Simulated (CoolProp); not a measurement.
The fluid at 406.04 K and 0.199 MPa (gas) is heated at constant pressure to 440.6 K. The same conditions are run with several fluids, on thermodynamics alone (safety and materials aside).

The numbers come from the reference Helmholtz-energy equation of state of each fluid (acetone: Lemmon 2006; isohexane: Lemmon 2006; isopentane: Lemmon 2006; propane: Lemmon 2009) in CoolProp.

```
fluid       heat (kJ/kg)  final density (kg/m³)
----------  ------------  ---------------------
acetone              [?]                   3.25
isohexane            [?]                    [?]
isopentane          77.6                    [?]
propane             77.3                    [?]
```

Task: Fill in the missing entries.

Result: 
- acetone, heat (kJ/kg): 59.6
- isohexane, heat (kJ/kg): 78.4
- isohexane, final density (kg/m³): 4.85
- isopentane, final density (kg/m³): 4.01
- propane, final density (kg/m³): 2.42
